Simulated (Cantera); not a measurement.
A Cantera script and what it prints.

```python
import numpy as np
import cantera as ct

gas_names = """
    F F2 H HF H2 H2F2 H3F3 H4F4 H5F5 H6F6 H7F7 Sr SrF SrF2
""".split()
cond_names = """
    Sr(a) Sr(b) Sr(L) SrF2(s) SrF2(L)
""".split()


# ... load() reads the species with a 1 bar reference pressure and builds the phases ...
atoms = {
    'SrF2': {'Sr': 1, 'F': 2},
    'HF': {'H': 1, 'F': 1},
    'H2': {'H': 2},
}
top_T = {}  # K; cautious upper limits of use, not melting points


# ... equilibrate(T, P, feed) seeds the gas with the atoms and calls Mixture.equilibrate('TP', solver="vcs", rtol=1e-11, max_steps=5000) ...
results = []
P = 133.322  # Pa
for T in [1298, 1348, 1398, 1448, 1498, 1548, 1598, 1648, 1698, 1748, 1798]:
    for m in [12, 16, 20, 25, 32, 41, 52, 66, 84]:
        feed = {'SrF2': 1, 'HF': 3.1, 'H2': m}  # mol
        mix = equilibrate(T, P, feed)
        results.append((T, P, feed, dict(zip(mix.species_names, mix.species_moles))))

for T, P, feed, n in results:
    print(f"{T:7g} {feed['H2']:10.4g}  " + (" + ".join(c for c in cond_names if n.get(c, 0) > 1e-12) or "gas only"))
```

Result:

```
   1298         12  SrF2(s)
   1298         16  SrF2(s)
   1298         20  SrF2(s)
   1298         25  SrF2(s)
   1298         32  SrF2(s)
   1298         41  SrF2(s)
   1298         52  SrF2(s)
   1298         66  SrF2(s)
   1298         84  SrF2(s)
   1348         12  SrF2(s)
   1348         16  SrF2(s)
   1348         20  SrF2(s)
   1348         25  SrF2(s)
   1348         32  SrF2(s)
   1348         41  SrF2(s)
   1348         52  SrF2(s)
   1348         66  SrF2(s)
   1348         84  SrF2(s)
   1398         12  SrF2(s)
   1398         16  SrF2(s)
   1398         20  SrF2(s)
   1398         25  SrF2(s)
   1398         32  SrF2(s)
   1398         41  SrF2(s)
   1398         52  SrF2(s)
   1398         66  SrF2(s)
   1398         84  SrF2(s)
   1448         12  SrF2(s)
   1448         16  SrF2(s)
   1448         20  SrF2(s)
   1448         25  SrF2(s)
   1448         32  SrF2(s)
   1448         41  SrF2(s)
   1448         52  SrF2(s)
   1448         66  SrF2(s)
   1448         84  SrF2(s)
   1498         12  SrF2(s)
   1498         16  SrF2(s)
   1498         20  SrF2(s)
   1498         25  SrF2(s)
   1498         32  SrF2(s)
   1498         41  SrF2(s)
   1498         52  SrF2(s)
   1498         66  SrF2(s)
   1498         84  SrF2(s)
   1548         12  SrF2(s)
   1548         16  SrF2(s)
   1548         20  SrF2(s)
   1548         25  SrF2(s)
   1548         32  SrF2(s)
   1548         41  SrF2(s)
   1548         52  SrF2(s)
   1548         66  SrF2(s)
   1548         84  SrF2(s)
   1598         12  SrF2(s)
   1598         16  SrF2(s)
   1598         20  SrF2(s)
   1598         25  SrF2(s)
   1598         32  SrF2(s)
   1598         41  SrF2(s)
   1598         52  SrF2(s)
   1598         66  SrF2(s)
   1598         84  gas only
   1648         12  SrF2(s)
   1648         16  SrF2(s)
   1648         20  SrF2(s)
   1648         25  SrF2(s)
   1648         32  SrF2(s)
   1648         41  gas only
   1648         52  gas only
   1648         66  gas only
   1648         84  gas only
   1698         12  gas only
   1698         16  gas only
   1698         20  gas only
   1698         25  gas only
   1698         32  gas only
   1698         41  gas only
   1698         52  gas only
   1698         66  gas only
   1698         84  gas only
   1748         12  gas only
   1748         16  gas only
   1748         20  gas only
   1748         25  gas only
   1748         32  gas only
   1748         41  gas only
   1748         52  gas only
   1748         66  gas only
   1748         84  gas only
   1798         12  gas only
   1798         16  gas only
   1798         20  gas only
   1798         25  gas only
   1798         32  gas only
   1798         41  gas only
   1798         52  gas only
   1798         66  gas only
   1798         84  gas only
```

Cantera equilibrium calculation (NASA polynomials, part measured and part estimated; ideal gas, pure solids and liquids).
